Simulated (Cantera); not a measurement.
A Cantera script and what it prints.

```python
import numpy as np
import cantera as ct

gas_names = """
    O2 H2O
""".split()
cond_names = """
    Li(L) LiH(L) LiOH(L) Li2O(s)
""".split()


# ... load() reads the species with a 1 bar reference pressure and builds the phases ...
species = {s.name: s for s in load("nasa_gas.yaml", gas_names) + load("nasa_condensed.yaml", cond_names)}
T = 1200
g = {n: (s.thermo.h(T) - T * s.thermo.s(T)) / (ct.gas_constant * T * np.log(10)) for n, s in species.items()}
valid = cond_names  # the entries whose range holds T


def stable(la, lb):
    # potentials (over RT ln 10) of the two non-metals from log10 p(O2) and log10 p(H2O) in bar
    mu = {}
    mu["O"] = (g["O2"] + la) / 2
    mu["H"] = (g["H2O"] + lb - 1 * mu["O"]) / 2
    cost = {}
    for n in valid:
        c = species[n].composition
        cost[n] = (g[n] - sum(c.get(e, 0) * m for e, m in mu.items())) / c["Li"]
    return min(cost, key=cost.get)


results = []
for lb in [0, -1, -2, -3, -4, -5, -6, -7, -8, -9, -10, -11, -12, -13]:
    row = [stable(la, lb) for la in [-16, -15.2, -14.3, -13.5, -12.6, -11.8, -10.9, -10.1, -9.3, -8.4, -7.6, -6.7, -5.9, -5.1, -4.2, -3.4, -2.5, -1.7, -0.8, 0]]
    results.append(row)
    print(f"{lb:6.1f}  " + " ".join(f"{valid.index(n):x}" for n in row))
print("key: " + ", ".join(f"{i:x} {n}" for i, n in enumerate(valid)))
```

Output:

```
   0.0  2 2 2 2 2 2 2 2 2 2 2 2 2 2 2 2 2 2 2 2
  -1.0  3 3 3 3 3 3 3 3 3 3 3 3 3 3 3 3 3 3 3 3
  -2.0  3 3 3 3 3 3 3 3 3 3 3 3 3 3 3 3 3 3 3 3
  -3.0  3 3 3 3 3 3 3 3 3 3 3 3 3 3 3 3 3 3 3 3
  -4.0  3 3 3 3 3 3 3 3 3 3 3 3 3 3 3 3 3 3 3 3
  -5.0  3 3 3 3 3 3 3 3 3 3 3 3 3 3 3 3 3 3 3 3
  -6.0  3 3 3 3 3 3 3 3 3 3 3 3 3 3 3 3 3 3 3 3
  -7.0  3 3 3 3 3 3 3 3 3 3 3 3 3 3 3 3 3 3 3 3
  -8.0  3 3 3 3 3 3 3 3 3 3 3 3 3 3 3 3 3 3 3 3
  -9.0  3 3 3 3 3 3 3 3 3 3 3 3 3 3 3 3 3 3 3 3
 -10.0  3 3 3 3 3 3 3 3 3 3 3 3 3 3 3 3 3 3 3 3
 -11.0  3 3 3 3 3 3 3 3 3 3 3 3 3 3 3 3 3 3 3 3
 -12.0  3 3 3 3 3 3 3 3 3 3 3 3 3 3 3 3 3 3 3 3
 -13.0  3 3 3 3 3 3 3 3 3 3 3 3 3 3 3 3 3 3 3 3
key: 0 Li(L), 1 LiH(L), 2 LiOH(L), 3 Li2O(s)
```

Cantera with NASA thermochemical tables; ideal gases at 1 bar, condensed phases pure. Not in the tables: the peroxide.
